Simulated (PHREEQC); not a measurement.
Part of a PHREEQC output (ion-association model, wateq4f.dat) (species under 1e-09 mol/kgw left out):

```
Initial solution 1.

-----------------------------Solution composition------------------------------

	Elements           Molality       Moles

	Cl                6.100e-04   6.100e-04
	F                 7.300e-02   7.300e-02
	P                 3.400e-01   3.400e-01

----------------------------Description of solution----------------------------

                                       pH  =   1.337      Charge balance
                                       pe  =   4.000
                        Activity of water  =   0.992
                 Ionic strength (mol/kgw)  =   5.406e-02
                       Mass of water (kg)  =   1.000e+00
                 Total alkalinity (eq/kg)  =  -4.136e-01
                       Temperature (°C)  =  25.00
                  Electrical balance (eq)  =   3.752e-13
 Percent error, 100*(Cat-|An|)/(Cat+|An|)  =   0.00
                               Iterations  =  11
                                  Total H  = 1.121060e+02
                                  Total O  = 5.686622e+01

----------------------------Distribution of species----------------------------

                                               Log       Log       Log    mole V
   Species          Molality    Activity  Molality  Activity     Gamma  cm³/mol

   H+              5.406e-02   4.598e-02    -1.267    -1.337    -0.070      0.00
   H2O             5.551e+01   9.922e-01     1.744    -0.003     0.000     18.07
Cl            6.100e-04
   Cl-             6.100e-04   4.927e-04    -3.215    -3.307    -0.093     (0)
F             7.300e-02
   HF              5.538e-02   5.607e-02    -1.257    -1.251     0.005     (0)
   H2F2            8.091e-03   8.192e-03    -2.092    -2.087     0.005     (0)
   F-              1.009e-03   8.131e-04    -2.996    -3.090    -0.094     (0)
   HF2-            2.170e-04   1.749e-04    -3.664    -3.757    -0.094     (0)
P             3.400e-01
   H3PO4           2.878e-01   2.914e-01    -0.541    -0.536     0.005     (0)
   H2PO4-          5.222e-02   4.304e-02    -1.282    -1.366    -0.084     (0)
   HPO4-2          1.281e-07   5.812e-08    -6.892    -7.236    -0.343     (0)

------------------------------Saturation indices-------------------------------

  Phase               SI** log IAP   log K(298 K,   1 atm)

  H2(g)           -10.67    -13.82   -3.15  H2
  H2O(g)           -1.51     -0.00    1.51  H2O
  O2(g)           -61.84    -64.74   -2.89  O2

**For a gas, SI = log10(fugacity). Fugacity = pressure * phi / 1 atm.
  For ideal gases, phi = 1.
```

Task: What share of the P does its main species hold, and what mean charge does dissolved P carry?

Result: H3PO4 holds 85 % of the P; over all its species the charge per P is -0.15.

This is a speciation only: nothing precipitates in the calculation. Complexes and solids missing from the database can't appear. wateq4f.dat counts part of the HF as a dimer, H2F2, which phreeqc.dat doesn't know; its constant is uncertain. H3PO4, which wateq4f.dat lacks, is added to it with the constant of phreeqc.dat. Rows of some solids may be left out of the saturation table. The pe isn't typed and stays at its default of 4, so the indices of metals, sulfur and redox gases mean little.
